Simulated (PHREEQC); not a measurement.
PHREEQC input (ion-association model, wateq4f.dat):

```
SOLUTION 1
  temp 31
  units mol/kgw
  pH 7 charge
  Cl 0.037
  Na 0.037
END
```

Output (species under 1e-08 mol/kgw left out):

```
Initial solution 1.

-----------------------------Solution composition------------------------------

	Elements           Molality       Moles

	Cl                3.700e-02   3.700e-02
	Na                3.700e-02   3.700e-02

----------------------------Description of solution----------------------------

                                       pH  =   6.896      Charge balance
                                       pe  =   4.000
                        Activity of water  =   0.999
                 Ionic strength (mol/kgw)  =   3.700e-02
                       Mass of water (kg)  =   1.000e+00
                 Total alkalinity (eq/kg)  =  -1.925e-18
                       Temperature (°C)  =  31.00
                  Electrical balance (eq)  =  -9.222e-17
 Percent error, 100*(Cat-|An|)/(Cat+|An|)  =  -0.00
                               Iterations  =   4
                                  Total H  = 1.110124e+02
                                  Total O  = 5.550622e+01

----------------------------Distribution of species----------------------------

                                               Log       Log       Log    mole V
   Species          Molality    Activity  Molality  Activity     Gamma  cm³/mol

   H+              1.471e-07   1.272e-07    -6.832    -6.896    -0.063      0.00
   OH-             1.471e-07   1.220e-07    -6.832    -6.914    -0.081     (0)
   H2O             5.551e+01   9.987e-01     1.744    -0.001     0.000     18.10
Cl            3.700e-02
   Cl-             3.700e-02   3.073e-02    -1.432    -1.512    -0.081     (0)
Na            3.700e-02
   Na+             3.700e-02   3.104e-02    -1.432    -1.508    -0.076     (0)

------------------------------Saturation indices-------------------------------

  Phase               SI** log IAP   log K(304 K,   1 atm)

  H2(g)           -21.79    -24.97   -3.18  H2
  H2O(g)           -1.36     -0.00    1.36  H2O
  Halite           -4.62     -3.02    1.60  NaCl
  O2(g)           -37.62    -40.55   -2.93  O2

**For a gas, SI = log10(fugacity). Fugacity = pressure * phi / 1 atm.
  For ideal gases, phi = 1.
```

Precipitation was switched off in this run. Rows of some solids may be left out of the saturation table. The pe isn't typed and stays at its default of 4, so the indices of metals, sulfur and redox gases mean little.
